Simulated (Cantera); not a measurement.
# Premixed flame

A freely propagating, adiabatic, planar premixed flame of C2H6 : O2 : N2 = 1 : 2.92 : 11 (molar parts), equivalence ratio 1.2, unburnt at 448 K and 7500 Torr; mixture-averaged transport, grid criteria slope 0.08 and curve 0.16, no radiation.

Cantera simulation using GRI-Mech 3.0 (53 species, 325 reactions); the numbers are that mechanism's predictions, not measurements. Burning velocities carry a grid error of a few per cent, more on coarse grids.

| z (mm) | T (K) | u (m/s) | x C2H6 | x O2 | x NO | x CO2 | x C2H | x OH |
|---|---|---|---|---|---|---|---|---|
| -0.164 | 449 | 0.420 | 0.0669 | 0.195 | <1e-8 | 2.42e-6 | <1e-8 | <1e-8 |
| -0.109 | 453 | 0.425 | 0.0667 | 0.194 | <1e-8 | 1.76e-5 | <1e-8 | <1e-8 |
| -0.0818 | 471 | 0.444 | 0.0662 | 0.192 | 2.28e-8 | 0.000113 | <1e-8 | <1e-8 |
| -0.0545 | 584 | 0.557 | 0.0630 | 0.181 | 2.55e-7 | 0.00109 | <1e-8 | <1e-8 |
| -0.0273 | 1075 | 1.06 | 0.0410 | 0.131 | 5.42e-6 | 0.00894 | <1e-8 | 3.02e-6 |
| -0.0136 | 1512 | 1.52 | 0.0151 | 0.0831 | 1.73e-5 | 0.0197 | 5.44e-8 | 0.000114 |
| 0 | 1909 | 1.95 | 0.000674 | 0.0370 | 3.37e-5 | 0.0352 | 2.33e-6 | 0.00108 |
| 0.0136 | 2098 | 2.14 | 2.05e-6 | 0.0133 | 5.71e-5 | 0.0504 | 2.66e-6 | 0.00291 |
| 0.0273 | 2165 | 2.20 | 1.17e-8 | 0.00522 | 7.60e-5 | 0.0604 | 4.52e-7 | 0.00371 |
| 0.0545 | 2217 | 2.24 | <1e-8 | 0.00158 | 9.15e-5 | 0.0683 | <1e-8 | 0.00334 |
| 0.109 | 2256 | 2.27 | <1e-8 | 0.000530 | 9.89e-5 | 0.0709 | <1e-8 | 0.00225 |
| 0.218 | 2279 | 2.29 | <1e-8 | 0.000162 | 0.000102 | 0.0713 | <1e-8 | 0.00129 |
| 0.436 | 2289 | 2.30 | <1e-8 | 5.16e-5 | 0.000103 | 0.0714 | <1e-8 | 0.000752 |
x: mole fraction of selected species; z is measured from the peak of heat release.

```
Property                     Result
------------------------  ---------
laminar burning velocity  41.9 cm/s
thermal thickness         0.0545 mm
peak x(C2H)                 3.69e-6
peak x(OH)                  0.00375
grid points                     143
```
